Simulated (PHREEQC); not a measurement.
PHREEQC input (ion-association model, wateq4f.dat):

```
SOLUTION 1
  temp 25
  units mol/kgw
  pH 7 charge
  N(5) 0.22
  Ni 0.129
  B 0.0033
  Cl 0.038
END
```

Output (species under 1e-12 mol/kgw left out):

```
Initial solution 1.

-----------------------------Solution composition------------------------------

	Elements           Molality       Moles

	B                 3.300e-03   3.300e-03
	Cl                3.800e-02   3.800e-02
	N(5)              2.200e-01   2.200e-01
	Ni                1.290e-01   1.290e-01

----------------------------Description of solution----------------------------

                                       pH  =   5.553      Charge balance
                                       pe  =   4.000
                        Activity of water  =   0.993
                 Ionic strength (mol/kgw)  =   3.808e-01
                       Mass of water (kg)  =   1.000e+00
                 Total alkalinity (eq/kg)  =  -7.716e-17
                       Temperature (°C)  =  25.00
                  Electrical balance (eq)  =   1.715e-16
 Percent error, 100*(Cat-|An|)/(Cat+|An|)  =   0.00
                               Iterations  =   6
                                  Total H  = 1.110223e+02
                                  Total O  = 5.617612e+01

----------------------------Distribution of species----------------------------

                                               Log       Log       Log    mole V
   Species          Molality    Activity  Molality  Activity     Gamma  cm³/mol

   H+              3.614e-06   2.796e-06    -5.442    -5.553    -0.111      0.00
   OH-             5.434e-09   3.557e-09    -8.265    -8.449    -0.184     (0)
   H2O             5.551e+01   9.934e-01     1.744    -0.003     0.000     18.07
B             3.300e-03
   H3BO3           3.299e-03   3.601e-03    -2.482    -2.444     0.038     (0)
   H2BO3-          1.199e-06   7.411e-07    -5.921    -6.130    -0.209     (0)
Cl            3.800e-02
   Cl-             3.483e-02   2.310e-02    -1.458    -1.636    -0.178     (0)
   NiCl+           2.850e-03   2.082e-03    -2.545    -2.682    -0.136     (0)
   NiCl2           1.599e-04   1.746e-04    -3.796    -3.758     0.038     (0)
N(5)          2.200e-01
   NO3-            2.200e-01   1.402e-01    -0.658    -0.853    -0.196     (0)
Ni            1.290e-01
   Ni+2            1.260e-01   3.588e-02    -0.900    -1.445    -0.545     (0)
   NiCl+           2.850e-03   2.082e-03    -2.545    -2.682    -0.136     (0)
   NiCl2           1.599e-04   1.746e-04    -3.796    -3.758     0.038     (0)
   NiOH+           2.409e-06   1.760e-06    -5.618    -5.755    -0.136     (0)
   Ni(OH)2         4.149e-10   4.529e-10    -9.382    -9.344     0.038     (0)

------------------------------Saturation indices-------------------------------

  Phase               SI** log IAP   log K(298 K,   1 atm)

  Bunsenite        -2.79      9.66   12.45  NiO
  H2(g)           -19.11    -22.26   -3.15  H2
  H2O(g)           -1.51     -0.00    1.51  H2O
  Ni(OH)2          -1.14      9.66   10.80  Ni(OH)2
  O2(g)           -44.98    -47.87   -2.89  O2

**For a gas, SI = log10(fugacity). Fugacity = pressure * phi / 1 atm.
  For ideal gases, phi = 1.
```

This is a speciation only: nothing precipitates in the calculation. Rows of some solids may be left out of the saturation table. The pe isn't typed and stays at its default of 4, so the indices of metals, sulfur and redox gases mean little.
